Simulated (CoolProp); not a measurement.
A single-stage vapour-compression cycle with the fluid: evaporating at 202.15 K (dew point), condensing at 249.15 K (bubble point), superheat 5 K, subcooling 5 K, compressor efficiency 0.85, no pressure losses. The same conditions are run with several fluids, on thermodynamics alone (safety and materials aside).

Computed with CoolProp (reference Helmholtz-energy equation of state of each fluid (nitrous oxide: Lemmon 2006; R115: Lemmon 2016; CHF3 (R23): Penoncello 2003; R1234yf: Lemmon 2022; CH3F (R41): Lemmon 2006; R125: Lemmon 2005)).

```json
[
 {"fluid": "nitrous oxide", "cooling COP": "2.87", "pressure ratio": "6.13", "discharge temperature (K)": "331.7", "refrigerating effect (kJ/kg)": "282", "volumetric capacity (kJ/m³)": "1960"},
 {"fluid": "R115", "cooling COP": "3.07", "pressure ratio": "10.2", "discharge temperature (K)": "263.2", "refrigerating effect (kJ/kg)": "101", "volumetric capacity (kJ/m³)": "172"},
 {"fluid": "CHF3 (R23)", "cooling COP": "2.90", "pressure ratio": "6.67", "discharge temperature (K)": "307.2", "refrigerating effect (kJ/kg)": "178", "volumetric capacity (kJ/m³)": "1410"},
 {"fluid": "R1234yf", "cooling COP": "3.13", "pressure ratio": "12.3", "discharge temperature (K)": "274.2", "refrigerating effect (kJ/kg)": "156", "volumetric capacity (kJ/m³)": "108"},
 {"fluid": "CH3F (R41)", "cooling COP": "2.91", "pressure ratio": "6.70", "discharge temperature (K)": "337.7", "refrigerating effect (kJ/kg)": "393", "volumetric capacity (kJ/m³)": "1220"},
 {"fluid": "R125", "cooling COP": "3.07", "pressure ratio": "10.3", "discharge temperature (K)": "274.3", "refrigerating effect (kJ/kg)": "132", "volumetric capacity (kJ/m³)": "265"}
]
```
